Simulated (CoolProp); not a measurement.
A single-stage vapour-compression cycle with the fluid: evaporating at 236.15 K (dew point), condensing at 275.15 K (bubble point), superheat 10 K, subcooling 8 K, compressor efficiency 0.75, no pressure losses. The same conditions are run with several fluids, on thermodynamics alone (safety and materials aside).

The numbers come from the reference Helmholtz-energy equation of state of each fluid (propane: Lemmon 2009; n-butane: Bücker 2006; sulfur hexafluoride: Guder 2009; R507A: Lemmon 2003; R115: Lemmon 2016; R1234ze(E): Thol 2016) in CoolProp. Blends and air are pseudo-pure fits.

```
fluid                cooling COP  pressure ratio  discharge temperature (K)  refrigerating effect (kJ/kg)  volumetric capacity (kJ/m³)
-------------------  -----------  --------------  -------------------------  ----------------------------  ---------------------------
propane                        …            3.99                      307.8                           362                         1020
n-butane                    4.19            5.64                      302.4                           362                          205
sulfur hexafluoride         3.82            3.46                      291.6                             …                         2450
R507A                       4.01            4.20                          …                           158                         1280
R115                        4.02            4.20                          …                             …                          886
R1234ze(E)                  4.12               …                          …                           174                          425
```

Some entries are withheld; supply them.


- propane, cooling COP: 4.09
- sulfur hexafluoride, refrigerating effect (kJ/kg): 82.2
- R507A, discharge temperature (K): 301.9
- R115, discharge temperature (K): 289.1
- R115, refrigerating effect (kJ/kg): 101
- R1234ze(E), pressure ratio: 5.41
- R1234ze(E), discharge temperature (K): 300.3
